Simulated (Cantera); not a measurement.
What does this Cantera script print?

```python
import numpy as np
import cantera as ct

gas_names = """
    C CCL CCL2 CCL3 CCL4 CH CHCL CHCL3 CH2 CH2CL2 CH3 CH3CL CH4 C2 C2CL2 C2CL4 C2CL6 C2H C2HCL
    C2H2,acetylene C2H2,vinylidene C2H3,vinyl C2H4 C2H5 C2H6 C3 C3H3,propargyl C3H4,allene C3H4,propyne
    C3H4,cyclo- C3H5,allyl C3H6,propylene C3H6,cyclo- C3H7,n-propyl C3H7,i-propyl C3H8 C4 C4H2
    C4H4,1,3-cyclo- C4H6,butadiene C4H6,2-butyne C4H6,cyclo- C4H8,1-butene C4H8,cis2-buten
    C4H8,tr2-butene C4H8,isobutene C4H8,cyclo- C4H9,n-butyl C4H9,i-butyl C4H9,s-butyl C4H9,t-butyl
    C4H10,isobutane C4H10,n-butane C5 C5H6,1,3cyclo- C5H8,cyclo- C5H10,1-pentene C5H10,cyclo-
    C5H11,pentyl C5H11,t-pentyl C5H12,n-pentane C5H12,i-pentane CH3C(CH3)2CH3 C6H2 C6H5,phenyl C6H6
    C6H10,cyclo- C6H12,1-hexene C6H12,cyclo- C6H13,n-hexyl C7H7,benzyl C7H8 C7H14,1-heptene
    C7H15,n-heptyl C7H16,n-heptane C8H8,styrene C8H10,ethylbenz C8H16,1-octene C8H17,n-octyl
    C8H18,isooctane C8H18,n-octane C9H19,n-nonyl C10H8,naphthale C10H21,n-decyl C12H9,o-bipheny
    C12H10,bipheny CL CL2 H HCL H2 Si SiC SiC2 SiC4H12 SiCL SiCL2 SiCL3 SiCL4 SiH SiHCL3 SiH2 SiH2CL2
    SiH3 SiH3CL SiH4 Si2 Si2C Si3
""".split()
cond_names = """
    C(gr) C6H6(L) C7H8(L) C8H18(L),n-octa Si(cr) Si(L) SiC(b)
""".split()


def load(file, names, dense=False):
    # The tables refer to 1 bar. Condensed volumes are neglected.
    table = {s.name: s for s in ct.Species.list_from_file(file)}
    out = []
    for n in names:
        d = dict(table[n].input_data)
        d["thermo"] = dict(d["thermo"], **{"reference-pressure": 1e5})
        if dense:
            d["equation-of-state"] = {"model": "constant-volume", "density": "1e6 g/cm^3"}
        out.append(ct.Species.from_dict(d))
    return out


gas = ct.Solution(thermo="ideal-gas", species=load("nasa_gas.yaml", gas_names))
cond = {s.name: ct.Solution(thermo="fixed-stoichiometry", species=[s], name=s.name)
        for s in load("nasa_condensed.yaml", cond_names, dense=True)}
atoms = {
    'SiH2Cl2': {'Si': 1, 'H': 2, 'CL': 2},
    'C2H4': {'C': 2, 'H': 4},
    'H2': {'H': 2},
}
top_T = {'C(gr)': 4500, 'SiC(b)': 3050}  # K; cautious upper limits of use, not melting points


def equilibrate(T, P, feed):
    n = {}
    for name, mol in feed.items():
        for a, k in atoms[name].items():
            n[a] = n.get(a, 0.0) + k * mol
    gas.TPX = T, P, n
    mass = sum(n.values()) * gas.mean_molecular_weight
    gas.equilibrate("TP")
    valid = [c for c in cond.values() if c.min_temp <= T <= top_T.get(c.name, c.max_temp)]
    mix = ct.Mixture([(gas, mass / gas.mean_molecular_weight)] + [(c, 0.0) for c in valid])
    mix.T, mix.P = T, P
    mix.equilibrate("TP", solver="vcs", rtol=1e-11, max_steps=5000)
    return mix


results = []
feed = {'SiH2Cl2': 1, 'C2H4': 1.4, 'H2': 5.7}  # mol
P = 100000  # Pa
for T in [1075, 1150, 1225, 1300, 1375, 1450, 1525, 1600, 1675, 1750]:
    mix = equilibrate(T, P, feed)
    results.append((T, P, feed, dict(zip(mix.species_names, mix.species_moles))))
    x = sorted(zip(gas.X, gas.species_names), reverse=True)
    print(f"T = {T:g} K  P = {P:g} Pa  gas = {mix.phase_moles(0):.4g} mol")
    print("   x: " + "  ".join(f"{s} {v:.3e}" for v, s in x if v > 0.001))
    print("   condensed (mol): " + ("  ".join(f"{mix.phase(i).name} {mix.phase_moles(i):.4g}"
          for i in range(1, mix.n_phases) if mix.phase_moles(i) > 1e-12) or "none"))
```

Output:

```
T = 1075 K  P = 100000 Pa  gas = 9.887 mol
   x: H2 8.501e-01  HCL 8.787e-02  CH4 3.259e-02  SiCL4 2.611e-02  SiHCL3 3.139e-03
   condensed (mol): C(gr) 1.769  SiC(b) 0.7088
T = 1150 K  P = 100000 Pa  gas = 10.12 mol
   x: H2 8.456e-01  HCL 1.166e-01  SiCL4 1.801e-02  CH4 1.674e-02  SiHCL3 2.652e-03
   condensed (mol): C(gr) 1.843  SiC(b) 0.7872
T = 1225 K  P = 100000 Pa  gas = 10.27 mol
   x: H2 8.343e-01  HCL 1.428e-01  SiCL4 1.108e-02  CH4 9.141e-03  SiHCL3 2.019e-03
   condensed (mol): C(gr) 1.846  SiC(b) 0.8597
T = 1300 K  P = 100000 Pa  gas = 10.37 mol
   x: H2 8.237e-01  HCL 1.628e-01  SiCL4 5.972e-03  CH4 5.336e-03  SiHCL3 1.377e-03
   condensed (mol): C(gr) 1.829  SiC(b) 0.9155
T = 1375 K  P = 100000 Pa  gas = 10.42 mol
   x: H2 8.167e-01  HCL 1.751e-01  CH4 3.320e-03  SiCL4 2.886e-03
   condensed (mol): C(gr) 1.815  SiC(b) 0.9501
T = 1450 K  P = 100000 Pa  gas = 10.45 mol
   x: H2 8.133e-01  HCL 1.814e-01  CH4 2.184e-03  SiCL4 1.326e-03
   condensed (mol): C(gr) 1.81  SiC(b) 0.9673
T = 1525 K  P = 100000 Pa  gas = 10.47 mol
   x: H2 8.120e-01  HCL 1.840e-01  CH4 1.504e-03  SiCL2 1.094e-03
   condensed (mol): C(gr) 1.81  SiC(b) 0.9737
T = 1600 K  P = 100000 Pa  gas = 10.48 mol
   x: H2 8.117e-01  HCL 1.847e-01  SiCL2 1.523e-03  CH4 1.076e-03
   condensed (mol): C(gr) 1.814  SiC(b) 0.9743
T = 1675 K  P = 100000 Pa  gas = 10.49 mol
   x: H2 8.118e-01  HCL 1.845e-01  SiCL2 2.034e-03
   condensed (mol): C(gr) 1.819  SiC(b) 0.9717
T = 1750 K  P = 100000 Pa  gas = 10.49 mol
   x: H2 8.122e-01  HCL 1.838e-01  SiCL2 2.629e-03
   condensed (mol): C(gr) 1.825  SiC(b) 0.9671
```

Equilibrium computed with Cantera from the NASA thermochemical tables; the gas is ideal and each condensed phase is pure. The tables' values for SiCl3 are old estimates; treat these amounts as uncertain.
